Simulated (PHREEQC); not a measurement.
Solution (25 °C): 0.0038 mol/kgw NH4Cl, 0.0042 mol/kgw Na2HPO4 and 0.0016 mol/kgw NaCl. Closed to the air; pH follows from the charge balance.

Equilibrium calculation in PHREEQC: ion-association model, wateq4f.dat.

Each row changes one thing in this solution. No solid was allowed to form.

```json
[
 {"case": "as made", "pH": "8.19", "ionic strength (mol/kgw)": "0.0174", "NH4+ (mol/kgw)": "0.00353", "NH3 (mol/kgw)": "0.000273", "SI of Halite (NaCl)": "-5.97"},
 {"case": "NH4Cl from 0.0038 to 0.0019 mol/kgw", "pH": "8.35", "ionic strength (mol/kgw)": "0.0156", "NH4+ (mol/kgw)": "0.00171", "NH3 (mol/kgw)": "0.000193", "SI of Halite (NaCl)": "-6.15"},
 {"case": "diluted 100-fold with water", "pH": "8.14", "ionic strength (mol/kgw)": "0.000173", "NH4+ (mol/kgw)": "3.52e-5", "NH3 (mol/kgw)": "2.76e-6", "SI of Halite (NaCl)": "-9.86"},
 {"case": "NaCl from 0.0016 to 0.0032 mol/kgw", "pH": "8.19", "ionic strength (mol/kgw)": "…", "NH4+ (mol/kgw)": "0.00353", "NH3 (mol/kgw)": "0.000270", "SI of Halite (NaCl)": "-5.79"},
 {"case": "Na2HPO4 left out", "pH": "5.86", "ionic strength (mol/kgw)": "0.00540", "NH4+ (mol/kgw)": "0.00380", "NH3 (mol/kgw)": "1.46e-6", "SI of Halite (NaCl)": "-6.71"},
 {"case": "8.4e-05 mol/kgw CO2 added", "pH": "8.12", "ionic strength (mol/kgw)": "0.0174", "NH4+ (mol/kgw)": "0.00357", "NH3 (mol/kgw)": "…", "SI of Halite (NaCl)": "-5.97"},
 {"case": "NaCl replaced by NaHS at the same molality", "pH": "8.25", "ionic strength (mol/kgw)": "0.0174", "NH4+ (mol/kgw)": "0.00349", "NH3 (mol/kgw)": "…", "SI of Halite (NaCl)": "-6.12"},
 {"case": "diluted 10-fold with water", "pH": "8.22", "ionic strength (mol/kgw)": "0.00173", "NH4+ (mol/kgw)": "…", "NH3 (mol/kgw)": "3.12e-5", "SI of Halite (NaCl)": "-7.89"},
 {"case": "temperature from 25 to 70 °C", "pH": "7.55", "ionic strength (mol/kgw)": "0.0163", "NH4+ (mol/kgw)": "0.00299", "NH3 (mol/kgw)": "0.000812", "SI of Halite (NaCl)": "-6.06"}
]
```

Task: Complete the blanks.

Result: 
- NaCl from 0.0016 to 0.0032 mol/kgw, ionic strength (mol/kgw): 0.0190
- 8.4e-05 mol/kgw CO2 added, NH3 (mol/kgw): 0.000235
- NaCl replaced by NaHS at the same molality, NH3 (mol/kgw): 0.000307
- diluted 10-fold with water, NH4+ (mol/kgw): 0.000349

Species that the database lacks are ignored. H3PO4, which wateq4f.dat lacks, is added to it with the constant of phreeqc.dat. At this temperature some constants are extrapolated from 25 °C, and those without enthalpy data are left unchanged. The polysulfide entries of wateq4f.dat were taken out for this run.
